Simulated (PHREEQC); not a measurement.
PHREEQC input (ion-association model, phreeqc.dat):

```
SOLUTION 1
  temp 20
  units mmol/kgw
  pH 7 charge
  F 0.916
  Si 0.056
  N(-3) 0.112
  B 0.0078
  S(6) 0.26
  C(4) 1 CO2(g) -1
END
```

Output (species under 1e-12 mol/kgw left out):

```
Initial solution 1.

-----------------------------Solution composition------------------------------

	Elements           Molality       Moles

	B                 7.800e-06   7.800e-06
	C(4)              3.916e-03   3.916e-03  Equilibrium with CO2(g)
	F                 9.160e-04   9.160e-04
	N(-3)             1.120e-04   1.120e-04
	S(6)              2.600e-04   2.600e-04
	Si                5.600e-05   5.600e-05

----------------------------Description of solution----------------------------

                                       pH  =   3.093      Charge balance
                                       pe  =   4.000
    Specific Conductance (µS/cm,  20°C)  = 315
                        Density (g/cm³)  =   0.99828
                               Volume (L)  =   1.00195
                        Activity of water  =   1.000
                 Ionic strength (mol/kgw)  =   1.194e-03
                       Mass of water (kg)  =   1.000e+00
                 Total alkalinity (eq/kg)  =  -1.324e-03
                       Total CO2 (mol/kg)  =   3.916e-03
                       Temperature (°C)  =  20.00
                  Electrical balance (eq)  =  -7.310e-19
 Percent error, 100*(Cat-|An|)/(Cat+|An|)  =  -0.00
                               Iterations  =  10
                                  Total H  = 1.110145e+02
                                  Total O  = 5.551534e+01

----------------------------Distribution of species----------------------------

                                               Log       Log       Log    mole V
   Species          Molality    Activity  Molality  Activity     Gamma  cm³/mol

   H+              8.378e-04   8.077e-04    -3.077    -3.093    -0.016      0.00
   OH-             8.809e-12   8.474e-12   -11.055   -11.072    -0.017     -4.33
   H2O             5.551e+01   9.999e-01     1.744    -0.000     0.000     18.05
B             7.800e-06
   H3BO3           7.704e-06   7.706e-06    -5.113    -5.113     0.000     38.83
   BF2(OH)2-       4.750e-08   4.571e-08    -7.323    -7.340    -0.017     (0)
   BF4-            2.759e-08   2.654e-08    -7.559    -7.576    -0.017     (0)
   BF3OH-          1.961e-08   1.887e-08    -7.708    -7.724    -0.017     (0)
   BF(OH)3-        1.284e-09   1.235e-09    -8.892    -8.908    -0.017     (0)
   H2BO3-          5.200e-12   5.003e-12   -11.284   -11.301    -0.017     (0)
C(4)          3.916e-03
   CO2             3.913e-03   3.914e-03    -2.407    -2.407     0.000     34.19
   HCO3-           2.089e-06   2.011e-06    -5.680    -5.697    -0.016     24.28
   (CO2)2          2.372e-07   2.373e-07    -6.625    -6.625     0.000     68.37
F             9.160e-04
   HF              4.704e-04   4.706e-04    -3.327    -3.327     0.000     12.26
   F-              4.414e-04   4.247e-04    -3.355    -3.372    -0.017     -1.38
   HF2-            7.641e-07   7.353e-07    -6.117    -6.134    -0.017     21.81
   SiF6-2          3.910e-07   3.357e-07    -6.408    -6.474    -0.066     42.24
   BF2(OH)2-       4.750e-08   4.571e-08    -7.323    -7.340    -0.017     (0)
   BF4-            2.759e-08   2.654e-08    -7.559    -7.576    -0.017     (0)
   BF3OH-          1.961e-08   1.887e-08    -7.708    -7.724    -0.017     (0)
   BF(OH)3-        1.284e-09   1.235e-09    -8.892    -8.908    -0.017     (0)
N(-3)         1.120e-04
   NH4+            1.117e-04   1.074e-04    -3.952    -3.969    -0.017     17.80
   NH4SO4-         3.016e-07   2.903e-07    -6.521    -6.537    -0.017     36.01
   NH3             5.289e-11   5.290e-11   -10.277   -10.277     0.000     24.19
S(6)          2.600e-04
   SO4-2           2.443e-04   2.098e-04    -3.612    -3.678    -0.066     13.81
   HSO4-           1.538e-05   1.480e-05    -4.813    -4.830    -0.017     39.91
   NH4SO4-         3.016e-07   2.903e-07    -6.521    -6.537    -0.017     36.01
Si            5.600e-05
   H4SiO4          5.561e-05   5.562e-05    -4.255    -4.255     0.000     52.53
   SiF6-2          3.910e-07   3.357e-07    -6.408    -6.474    -0.066     42.24
   H3SiO4-         8.817e-12   8.484e-12   -11.055   -11.071    -0.017     27.84

------------------------------Saturation indices-------------------------------

  Phase               SI** log IAP   log K(293 K,   1 atm)

  Chalcedony       -0.64     -4.25   -3.61  SiO2
  CO2(g)           -1.00     -2.41   -1.41  CO2	 Pressure   0.1 atm, phi 0.999
  H2(g)           -14.23    -17.31   -3.09  H2
  H2O(g)           -1.63     -0.00    1.63  H2O
  NH3(g)          -12.18    -10.28    1.90  NH3
  O2(g)           -56.54    -59.39   -2.85  O2
  Quartz           -0.20     -4.25   -4.06  SiO2
  SiO2(a)          -1.50     -4.25   -2.75  SiO2

**For a gas, SI = log10(fugacity). Fugacity = pressure * phi / 1 atm.
  For ideal gases, phi = 1.
```

No solid was allowed to form. Species that the database lacks are ignored. SiF6-2 is the database's only silicon fluoride. Real BF4- forms and hydrolyses slowly; the run takes it at equilibrium. Rows of some solids may be left out of the saturation table. The pe isn't typed and stays at its default of 4, so the indices of metals, sulfur and redox gases mean little.
